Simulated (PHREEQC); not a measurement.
A made-up water analysis in mg/L, 25 °C, pH 6.34, pe 12:

| constituent | mg/L |
|---|---|
| Na | 22.5 |
| K | 0.0833 |
| Ca | 4.82 |
| Mg | 6.17 |
| Cl | 26.7 |
| S(6) as SO4 | 45.5 |
| Alkalinity as HCO3 | 3.72 |
| Li | 0.0117 |
| Cu(2) | 2.06 |
| Pb | 0.636 |
| Br | 0.0317 |
| Ba | 0.128 |

Valence states are taken as typed.

Equilibrium calculation in PHREEQC: ion-association model, wateq4f.dat.

Problem. The ionic strength comes out as 0.00255 mol/kgw. What activity coefficients do SO4-2, Na+, K+, Cl-, Mg+2 get?

Solution. SO4-2 0.80, Na+ 0.95, K+ 0.95, Cl- 0.95, Mg+2 0.81.

Precipitation was switched off in this run. Examples of supersaturated solids here: Barite, Brochantite. Others may be too.
